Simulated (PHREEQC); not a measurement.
Part of a PHREEQC output (ion-association model, phreeqc.dat) (species under 1e-09 mol/kgw left out):

```
Initial solution 1.

-----------------------------Solution composition------------------------------

	Elements           Molality       Moles

	F                 1.094e-01   1.094e-01
	N(-3)             9.400e-03   9.400e-03
	P                 4.300e-02   4.300e-02
	Si                4.300e-07   4.300e-07

----------------------------Description of solution----------------------------

                                       pH  =   2.061      Charge balance
                                       pe  =   4.000
    Specific Conductance (µS/cm,  80°C)  = 10861
                        Density (g/cm³)  =   0.97486
                               Volume (L)  =   1.03252
                        Activity of water  =   0.997
                 Ionic strength (mol/kgw)  =   1.929e-02
                       Mass of water (kg)  =   1.000e+00
                 Total alkalinity (eq/kg)  =  -1.430e-01
                       Temperature (°C)  =  80.00
                  Electrical balance (eq)  =  -2.854e-17
 Percent error, 100*(Cat-|An|)/(Cat+|An|)  =  -0.00
                               Iterations  =  11
                                  Total H  = 1.112790e+02
                                  Total O  = 5.567822e+01

----------------------------Distribution of species----------------------------

                                               Log       Log       Log    mole V
   Species          Molality    Activity  Molality  Activity     Gamma  cm³/mol

   H+              9.888e-03   8.697e-03    -2.005    -2.061    -0.056      0.00
   H2O             5.551e+01   9.971e-01     1.744    -0.001     0.000     18.54
F             1.094e-01
   HF              1.035e-01   1.039e-01    -0.985    -0.983     0.002     13.90
   F-              3.148e-03   2.691e-03    -2.502    -2.570    -0.068     -2.51
   HF2-            1.396e-03   1.199e-03    -2.855    -2.921    -0.066     22.43
   SiF6-2          4.300e-07   2.380e-07    -6.367    -6.623    -0.257     42.60
N(-3)         9.400e-03
   NH4+            9.400e-03   7.982e-03    -2.027    -2.098    -0.071     18.03
   NH3             1.351e-08   1.357e-08    -7.869    -7.868     0.002     24.35
P             4.300e-02
   H3PO4           2.826e-02   2.838e-02    -1.549    -1.547     0.002     49.08
   H2PO4-          1.474e-02   1.274e-02    -1.831    -1.895    -0.063     31.53
   HPO4-2          2.133e-07   1.180e-07    -6.671    -6.928    -0.257      3.39
Si            4.300e-07
   SiF6-2          4.300e-07   2.380e-07    -6.367    -6.623    -0.257     42.60

------------------------------Saturation indices-------------------------------

  Phase               SI** log IAP   log K(353 K,   1 atm)

  Chalcedony       -8.27    -11.29   -3.01  SiO2
  H2(g)           -12.34    -15.47   -3.13  H2
  H2O(g)           -0.34     -0.00    0.33  H2O
  NH3(g)           -8.73     -7.87    0.86  NH3
  O2(g)           -43.35    -46.45   -3.11  O2
  Quartz           -7.99    -11.29   -3.30  SiO2
  SiO2(a)          -8.96    -11.29   -2.33  SiO2

**For a gas, SI = log10(fugacity). Fugacity = pressure * phi / 1 atm.
  For ideal gases, phi = 1.
```

**Question.** What share of the P does its main species hold, and what mean charge does dissolved P carry?

**Answer.** H3PO4 holds 66 % of the P; over all its species the charge per P is -0.34.

No solid was allowed to form. Away from 25 °C the constants follow the database's enthalpies or fits; those with neither stay at their 25 °C values. SiF6-2 is the database's only silicon fluoride. Rows of some solids may be left out of the saturation table. The pe isn't typed and stays at its default of 4, so the indices of metals, sulfur and redox gases mean little. The printed conductance leaves out ions that have no diffusion coefficient in the database. Solids whose constants lack an enthalpy keep their 25 °C log K in the table.
